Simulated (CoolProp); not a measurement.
CHF3 (R23) at 411.09 K and 11.5 MPa flows at 2.1 m/s in a round tube of 10 mm bore and 1.5 µm roughness, fully developed (64/Re and Nu = 3.66 if laminar; Colebrook and Gnielinski if turbulent). Each further row changes one setting.

The numbers come from the reference Helmholtz-energy equation of state, Penoncello 2003 in CoolProp.

| case | Reynolds number | Darcy friction factor | pressure drop (Pa/m) | heat-transfer coefficient (W/(m² K)) | mass flow (kg/h) |
|---|---|---|---|---|---|
| as stated | 240000 | 0.0163 | 1110 | 1730 | 183 |
| velocity 4.2 m/s | 481000 | 0.0150 | 4090 | 3190 | 367 |
| diameter 20 mm | 481000 | 0.0142 | 484 | 1510 | 734 |

Viscosity comes from a separate model (Shan 2000). Thermal conductivity comes from a separate model (Shan 2000).
